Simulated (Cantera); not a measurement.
Input (Python, Cantera) and output of one run.

```python
import numpy as np
import cantera as ct

gas_names = """
    C CCL CCLF3 CCL2 CCL2F2 CCL3 CCL3F CCL4 CF CF2 CF3 CF4 C2 C2CL2 C2CL4 C2CL6 C2F2 C2F4 C3 C4 C5 CL
    CLF CLF3 CL2 F F2
""".split()
cond_names = """
    C(gr)
""".split()


# ... load() reads the species with a 1 bar reference pressure and builds the phases ...
atoms = {
    'CCl4': {'C': 1, 'CL': 4},
    'F2': {'F': 2},
}
top_T = {'C(gr)': 4500}  # K; cautious upper limits of use, not melting points


# ... equilibrate(T, P, feed) seeds the gas with the atoms and calls Mixture.equilibrate('TP', solver="vcs", rtol=1e-11, max_steps=5000) ...
results = []
feed = {'CCl4': 1, 'F2': 0.023}  # mol
P = 1200  # Pa
for T in [1973, 2023, 2073, 2123, 2173, 2223, 2273, 2323, 2373, 2423]:
    mix = equilibrate(T, P, feed)
    results.append((T, P, feed, dict(zip(mix.species_names, mix.species_moles))))
    x = sorted(zip(gas.X, gas.species_names), reverse=True)
    print(f"T = {T:g} K  P = {P:g} Pa  gas = {mix.phase_moles(0):.4g} mol")
    print("   x: " + "  ".join(f"{s} {v:.3e}" for v, s in x if v > 1e-05))
    print("   condensed (mol): " + ("  ".join(f"{mix.phase(i).name} {mix.phase_moles(i):.4g}"
          for i in range(1, mix.n_phases) if mix.phase_moles(i) > 1e-12) or "none"))
```

It prints:

```
T = 1973 K  P = 1200 Pa  gas = 3.927 mol
   x: CL 9.674e-01  CL2 2.543e-02  F 3.956e-03  CF2 2.204e-03  CF4 7.378e-04  CLF 1.913e-04  CF3 3.264e-05  CCLF3 3.042e-05  CF 1.604e-05  C2CL2 1.399e-05
   condensed (mol): C(gr) 0.988
T = 2023 K  P = 1200 Pa  gas = 3.962 mol
   x: CL 9.742e-01  CL2 1.758e-02  F 5.293e-03  CF2 2.298e-03  CF4 3.498e-04  CLF 1.736e-04  CF 2.748e-05  CF3 2.616e-05  CCLF3 1.436e-05  C2CL2 1.331e-05
   condensed (mol): C(gr) 0.9891
T = 2073 K  P = 1200 Pa  gas = 3.986 mol
   x: CL 9.787e-01  CL2 1.232e-02  F 6.547e-03  CF2 2.100e-03  CLF 1.481e-04  CF4 1.329e-04  CF 4.299e-05  CF3 1.747e-05  C2CL2 1.264e-05
   condensed (mol): C(gr) 0.9907
T = 2123 K  P = 1200 Pa  gas = 4.003 mol
   x: CL 9.816e-01  CL2 8.750e-03  F 7.619e-03  CF2 1.740e-03  CLF 1.207e-04  CF 6.254e-05  CF4 4.306e-05  C2CL2 1.199e-05  CF3 1.020e-05
   condensed (mol): C(gr) 0.9925
T = 2173 K  P = 1200 Pa  gas = 4.015 mol
   x: CL 9.836e-01  F 8.498e-03  CL2 6.302e-03  CF2 1.354e-03  CLF 9.579e-05  CF 8.628e-05  CF4 1.276e-05  C2CL2 1.137e-05
   condensed (mol): C(gr) 0.994
T = 2223 K  P = 1200 Pa  gas = 4.023 mol
   x: CL 9.850e-01  F 9.197e-03  CL2 4.600e-03  CF2 1.012e-03  CF 1.143e-04  CLF 7.482e-05  C2CL2 1.080e-05
   condensed (mol): C(gr) 0.9953
T = 2273 K  P = 1200 Pa  gas = 4.029 mol
   x: CL 9.859e-01  F 9.730e-03  CL2 3.401e-03  CF2 7.371e-04  CF 1.467e-04  CLF 5.792e-05  C2CL2 1.026e-05
   condensed (mol): C(gr) 0.9963
T = 2323 K  P = 1200 Pa  gas = 4.033 mol
   x: CL 9.866e-01  F 1.012e-02  CL2 2.546e-03  CF2 5.280e-04  CF 1.833e-04  CLF 4.465e-05
   condensed (mol): C(gr) 0.997
T = 2373 K  P = 1200 Pa  gas = 4.037 mol
   x: CL 9.870e-01  F 1.039e-02  CL2 1.928e-03  CF2 3.748e-04  CF 2.244e-04  CLF 3.439e-05
   condensed (mol): C(gr) 0.9974
T = 2423 K  P = 1200 Pa  gas = 4.039 mol
   x: CL 9.874e-01  F 1.056e-02  CL2 1.477e-03  CF 2.700e-04  CF2 2.652e-04  CLF 2.655e-05  C3 1.202e-05
   condensed (mol): C(gr) 0.9976
```

Equilibrium computed with Cantera from the NASA thermochemical tables; the gas is ideal and each condensed phase is pure.
